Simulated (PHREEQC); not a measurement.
Part of a PHREEQC output (ion-association model, phreeqc.dat) (species under 1e-09 mol/kgw left out):

```
Initial solution 1.

-----------------------------Solution composition------------------------------

	Elements           Molality       Moles

	Cl                1.360e-01   1.360e-01
	Fe(2)             2.900e-01   2.900e-01
	S(6)              2.900e-01   2.900e-01
	Zn                6.800e-02   6.800e-02

----------------------------Description of solution----------------------------

                                       pH  =   5.573      Charge balance
                                       pe  =   4.000
    Specific Conductance (µS/cm,  25°C)  = 24692
                        Density (g/cm³)  =   1.04702
                               Volume (L)  =   1.00602
                        Activity of water  =   0.990
                 Ionic strength (mol/kgw)  =   7.260e-01
                       Mass of water (kg)  =   1.000e+00
                 Total alkalinity (eq/kg)  =  -1.266e-13
                       Temperature (°C)  =  25.00
                  Electrical balance (eq)  =  -3.580e-10
 Percent error, 100*(Cat-|An|)/(Cat+|An|)  =  -0.00
                               Iterations  =   9
                                  Total H  = 1.110125e+02
                                  Total O  = 5.666623e+01

----------------------------Distribution of species----------------------------

                                               Log       Log       Log    mole V
   Species          Molality    Activity  Molality  Activity     Gamma  cm³/mol

   H+              3.550e-06   2.671e-06    -5.450    -5.573    -0.123      0.00
   OH-             6.217e-09   3.750e-09    -8.206    -8.426    -0.220     -2.54
   H2O             5.551e+01   9.897e-01     1.744    -0.004     0.000     18.07
Cl            1.360e-01
   Cl-             1.284e-01   8.041e-02    -0.891    -1.095    -0.203     18.82
   FeCl+           5.498e-03   4.136e-03    -2.260    -2.383    -0.124     (0)
   ZnCl+           1.885e-03   1.176e-03    -2.725    -2.930    -0.205    -16.12
   ZnCl2           8.375e-05   9.899e-05    -4.077    -4.004     0.073    102.03
   ZnCl3-          1.432e-05   8.932e-06    -4.844    -5.049    -0.205     12.12
   ZnOHCl          4.534e-06   5.359e-06    -5.344    -5.271     0.073     (0)
   ZnCl4-2         1.909e-06   3.600e-07    -5.719    -6.444    -0.724    150.61
Fe(2)         2.900e-01
   Fe+2            1.660e-01   3.726e-02    -0.780    -1.429    -0.649    -20.67
   FeSO4           1.185e-01   1.401e-01    -0.926    -0.854     0.073     18.97
   FeCl+           5.498e-03   4.136e-03    -2.260    -2.383    -0.124     (0)
   FeOH+           6.625e-06   4.366e-06    -5.179    -5.360    -0.181     (0)
   FeHSO4+         3.269e-06   2.459e-06    -5.486    -5.609    -0.124     (0)
S(6)          2.900e-01
   SO4-2           1.198e-01   2.114e-02    -0.921    -1.675    -0.753     17.61
   FeSO4           1.185e-01   1.401e-01    -0.926    -0.854     0.073     18.97
   ZnSO4           2.277e-02   2.692e-02    -1.643    -1.570     0.073     21.71
   Zn(SO4)2-2      1.443e-02   4.625e-03    -1.841    -2.335    -0.494     -4.64
   HSO4-           7.296e-06   5.490e-06    -5.137    -5.260    -0.124     40.99
   FeHSO4+         3.269e-06   2.459e-06    -5.486    -5.609    -0.124     (0)
Zn            6.800e-02
   Zn+2            2.880e-02   5.432e-03    -1.541    -2.265    -0.724    -24.08
   ZnSO4           2.277e-02   2.692e-02    -1.643    -1.570     0.073     21.71
   Zn(SO4)2-2      1.443e-02   4.625e-03    -1.841    -2.335    -0.494     -4.64
   ZnCl+           1.885e-03   1.176e-03    -2.725    -2.930    -0.205    -16.12
   ZnCl2           8.375e-05   9.899e-05    -4.077    -4.004     0.073    102.03
   ZnCl3-          1.432e-05   8.932e-06    -4.844    -5.049    -0.205     12.12
   ZnOHCl          4.534e-06   5.359e-06    -5.344    -5.271     0.073     (0)
   ZnOH+           2.933e-06   2.207e-06    -5.533    -5.656    -0.124     (0)
   ZnCl4-2         1.909e-06   3.600e-07    -5.719    -6.444    -0.724    150.61
   Zn(OH)2         7.943e-09   9.388e-09    -8.100    -8.027     0.073     (0)

------------------------------Saturation indices-------------------------------

  Phase               SI** log IAP   log K(298 K,   1 atm)

  H2(g)           -19.20    -22.30   -3.10  H2
  H2O(g)           -1.51     -0.00    1.50  H2O
  Melanterite      -0.93     -3.14   -2.21  FeSO4:7H2O
  O2(g)           -44.90    -47.80   -2.89  O2
  Zn(OH)2(e)       -2.63      8.87   11.50  Zn(OH)2

**For a gas, SI = log10(fugacity). Fugacity = pressure * phi / 1 atm.
  For ideal gases, phi = 1.
```

Q: What share of the Fe does its main species hold, and what mean charge does dissolved Fe carry?

A: Fe+2 holds 57 % of the Fe; over all its species the charge per Fe is 1.16.

Precipitation was switched off in this run. Ionic strength above about 0.7 mol/kgw puts this run outside the model's range. Complexes and solids missing from the database can't appear. Rows of some solids may be left out of the saturation table. The pe isn't typed and stays at its default of 4, so the indices of metals, sulfur and redox gases mean little. The printed conductance leaves out ions that have no diffusion coefficient in the database.
